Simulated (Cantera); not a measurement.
What does this Cantera script print?

```python
import numpy as np
import cantera as ct

gas_names = """
    O2 CL2
""".split()
cond_names = """
    Mg(L) MgCL2(L) MgO(s)
""".split()


# ... load() reads the species with a 1 bar reference pressure and builds the phases ...
species = {s.name: s for s in load("nasa_gas.yaml", gas_names) + load("nasa_condensed.yaml", cond_names)}
T = 1350
g = {n: (s.thermo.h(T) - T * s.thermo.s(T)) / (ct.gas_constant * T * np.log(10)) for n, s in species.items()}
valid = cond_names  # the entries whose range holds T


def stable(la, lb):
    # potentials (over RT ln 10) of the two non-metals from log10 p(O2) and log10 p(CL2) in bar
    mu = {}
    mu["O"] = (g["O2"] + la) / 2
    mu["Cl"] = (g["CL2"] + lb) / 2
    cost = {}
    for n in valid:
        c = species[n].composition
        cost[n] = (g[n] - sum(c.get(e, 0) * m for e, m in mu.items())) / c["Mg"]
    return min(cost, key=cost.get)


results = []
for lb in [0, -2.7, -5.5, -8.2, -10.9, -13.6, -16.4, -19.1, -21.8, -24.5, -27.3, -30]:
    row = [stable(la, lb) for la in [-22, -20.6, -19.1, -17.7, -16.2, -14.8, -13.4, -11.9, -10.5, -9.1, -7.6, -6.2, -4.8, -3.3, -1.9, -0.4, 1]]
    results.append(row)
    print(f"{lb:6.1f}  " + " ".join(f"{valid.index(n):x}" for n in row))
print("key: " + ", ".join(f"{i:x} {n}" for i, n in enumerate(valid)))
```

It prints:

```
   0.0  1 1 1 1 1 1 1 1 1 1 1 1 1 1 1 2 2
  -2.7  1 1 1 1 1 1 1 1 1 1 1 1 2 2 2 2 2
  -5.5  1 1 1 1 1 1 1 1 2 2 2 2 2 2 2 2 2
  -8.2  1 1 1 1 2 2 2 2 2 2 2 2 2 2 2 2 2
 -10.9  2 2 2 2 2 2 2 2 2 2 2 2 2 2 2 2 2
 -13.6  2 2 2 2 2 2 2 2 2 2 2 2 2 2 2 2 2
 -16.4  2 2 2 2 2 2 2 2 2 2 2 2 2 2 2 2 2
 -19.1  2 2 2 2 2 2 2 2 2 2 2 2 2 2 2 2 2
 -21.8  2 2 2 2 2 2 2 2 2 2 2 2 2 2 2 2 2
 -24.5  2 2 2 2 2 2 2 2 2 2 2 2 2 2 2 2 2
 -27.3  2 2 2 2 2 2 2 2 2 2 2 2 2 2 2 2 2
 -30.0  2 2 2 2 2 2 2 2 2 2 2 2 2 2 2 2 2
key: 0 Mg(L), 1 MgCL2(L), 2 MgO(s)
```

Standard-state values (1 bar) from the NASA 1993 polynomials, evaluated with Cantera. Not in the tables: oxide halides.
